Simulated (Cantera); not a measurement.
Reactions in the system Na-O-S

Source: NASA polynomial tables (part measured, part estimated), evaluated in Cantera. Values are per mole of reaction as written; species without (g) are pure solids or liquids, kept so even where they would boil at 1 bar.

6 Na(g) + 2 O3(g) + 3 SO2(g) ⇌ 3 Na2SO4

```json
[
 {"T (K)": "723", "ΔH° (kJ)": "-4114.3", "ΔS° (J/K)": "-1528.7", "ΔG° (kJ)": "-3009.1", "log10 K": "217.39"},
 {"T (K)": "773", "ΔH° (kJ)": "-4106.0", "ΔS° (J/K)": "-1517.7", "ΔG° (kJ)": "-2932.9", "log10 K": "198.18"},
 {"T (K)": "823", "ΔH° (kJ)": "-4097.4", "ΔS° (J/K)": "-1506.9", "ΔG° (kJ)": "-2857.3", "log10 K": "181.34"},
 {"T (K)": "873", "ΔH° (kJ)": "-4088.5", "ΔS° (J/K)": "-1496.4", "ΔG° (kJ)": "-2782.2", "log10 K": "166.47"},
 {"T (K)": "923", "ΔH° (kJ)": "-4079.2", "ΔS° (J/K)": "-1486.0", "ΔG° (kJ)": "-2707.6", "log10 K": "153.23"},
 {"T (K)": "973", "ΔH° (kJ)": "-4069.5", "ΔS° (J/K)": "-1475.8", "ΔG° (kJ)": "-2633.6", "log10 K": "141.38"},
 {"T (K)": "1023", "ΔH° (kJ)": "-4059.5", "ΔS° (J/K)": "-1465.7", "ΔG° (kJ)": "-2560.1", "log10 K": "130.72"},
 {"T (K)": "1073", "ΔH° (kJ)": "-4049.0", "ΔS° (J/K)": "-1455.7", "ΔG° (kJ)": "-2487.0", "log10 K": "121.07"}
]
```

SO2(g) + 2 O(g) + 2 Na ⇌ Na2SO4

| T (K) | ΔH° (kJ) | ΔS° (J/K) | ΔG° (kJ) | log10 K |
|---|---|---|---|---|
| 723 | -1578.6 | -508.9 | -1210.7 | 87.47 |
| 773 | -1577.0 | -506.8 | -1185.3 | 80.09 |
| 823 | -1575.3 | -504.6 | -1160.0 | 73.62 |
| 873 | -1573.4 | -502.4 | -1134.8 | 67.90 |
| 923 | -1571.3 | -500.1 | -1109.8 | 62.80 |
| 973 | -1569.2 | -497.8 | -1084.8 | 58.24 |
| 1023 | -1566.8 | -495.5 | -1060.0 | 54.12 |
| 1073 | -1564.4 | -493.1 | -1035.3 | 50.40 |

O2(g) + Na2S ⇌ SO2(g) + 2 Na(g)

| T (K) | ΔH° (kJ) | ΔS° (J/K) | ΔG° (kJ) | log10 K |
|---|---|---|---|---|
| 723 | 271.5 | 228.3 | 106.4 | -7.69 |
| 773 | 270.0 | 226.4 | 95.0 | -6.42 |
| 823 | 268.5 | 224.5 | 83.8 | -5.32 |
| 873 | 267.0 | 222.7 | 72.6 | -4.34 |
| 923 | 265.5 | 221.0 | 61.5 | -3.48 |
| 973 | 263.9 | 219.4 | 50.5 | -2.71 |
| 1023 | 262.3 | 217.8 | 39.6 | -2.02 |
| 1073 | 260.5 | 216.1 | 28.7 | -1.40 |
